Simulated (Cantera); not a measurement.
Mixture: C₂H₄ : O₂ : N₂ = 1 : 6.38 : 33.2 (molar parts), equivalence ratio 0.47, at 760 Torr, adiabatic and at constant volume. Ignition delay is the time to a rise of 400 K.

Computed with Cantera and GRI-Mech 3.0 (53 species, 325 reactions). GRI-Mech 3.0 was tuned for natural gas; its chemistry of ethylene as a main component is partial and can be far from experiment.

**Question.** What does this change do: 0.79 parts H2 added?

**Answer.** 
| quantity | before | after |
|---|---|---|
| delay at 1050 K | 26.7 ms | 7.23 ms |
| delay at 1250 K | 0.216 ms | 0.106 ms |
| delay at 1450 K | 61.7 µs | 37.1 µs |
| delay at 1650 K | 29.4 µs | 19.9 µs |
| delay at 1850 K | 16.9 µs | 12.4 µs |
| apparent activation energy between 1650 and 1850 K | 70 kJ/mol | 60 kJ/mol |

**Question.** What does this change do: pressure from 760 Torr to 398 Torr?

**Answer.** 
| quantity | before | after |
|---|---|---|
| delay at 1050 K | 26.7 ms | 18.1 ms |
| delay at 1250 K | 0.216 ms | 0.338 ms |
| delay at 1450 K | 61.7 µs | 0.112 ms |
| delay at 1650 K | 29.4 µs | 55.1 µs |
| delay at 1850 K | 16.9 µs | 31.9 µs |
| apparent activation energy between 1650 and 1850 K | 70 kJ/mol | 69 kJ/mol |

**Question.** What does this change do: O2 6.38 to 3.9 parts?

**Answer.** 
```csv
quantity,before,after
delay at 1050 K,26.7 ms,52.1 ms
delay at 1250 K,0.216 ms,0.259 ms
delay at 1450 K,61.7 µs,70.3 µs
delay at 1650 K,29.4 µs,33.5 µs
delay at 1850 K,16.9 µs,19.4 µs
apparent activation energy between 1650 and 1850 K,70 kJ/mol,70 kJ/mol
```
